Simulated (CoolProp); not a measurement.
CF3OCH3 (HFE-143m) along the isobar 7200 kPa: density (kg/m³) from the reference equation and from simpler models built on Tc = 377.9 K, pc = 3645 kPa, ω = 0.289; each cubic takes its own stable root.

Values from CoolProp's reference Helmholtz-energy equation of state, Akasaka 2012.

```tsv
T (K)	phase	reference
277	liquid	1185
290.3	liquid	1148
303.5	liquid	1110
316.8	liquid	1070
330	liquid	1027
343.3	liquid	979.7
356.6	liquid	926.9
369.8	liquid	867.0
383.1	supercritical	795.2
396.3	supercritical	706.4
```

### Question
How far does each simpler model (van der Waals, Soave-Redlich-Kwong) lie from the reference over these 10 states: mean and median of the absolute difference, and the worst?

### Answer
- van der Waals: mean 38.0 %, median 39.3 %, worst -41.9 % at 277 K and 7200 kPa
- Soave-Redlich-Kwong: mean 17.3 %, median 16.7 %, worst -20.9 % at 396.3 K and 7200 kPa
